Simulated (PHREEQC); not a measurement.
Consider water at 61 °C with 0.01 mol/kgw CaSO4, 0.008 mol/kgw Na2SO4 and 0.12 mol/kgw NaCl. Closed to the air; pH follows from the charge balance.

Computed with PHREEQC (Pitzer model, pitzer.dat).

Each row changes one thing in this solution. Precipitation was switched off in this run.

```csv
case,HSO4- (mol/kgw),SI of Gypsum (CaSO4:2H2O),SI of Glauberite (Na2Ca(SO4)2)
as made,3.24e-7,-0.38,-3.68
temperature from 61 to 55 °C,2.41e-7,-0.39,-3.76
CaSO4 from 0.01 to 0.005 mol/kgw,2.67e-7,?,?
temperature from 61 to 80 °C,7.65e-7,-0.34,?
0.06 mol/kgw KCl added,3.02e-7,-0.48,-3.86
```

### Question
Fill in the missing entries.

### Answer

- CaSO4 from 0.01 to 0.005 mol/kgw, SI of Gypsum (CaSO4:2H2O): -0.76
- CaSO4 from 0.01 to 0.005 mol/kgw, SI of Glauberite (Na2Ca(SO4)2): -4.15
- temperature from 61 to 80 °C, SI of Glauberite (Na2Ca(SO4)2): -3.42

At this temperature some constants are extrapolated from 25 °C, and those without enthalpy data are left unchanged.
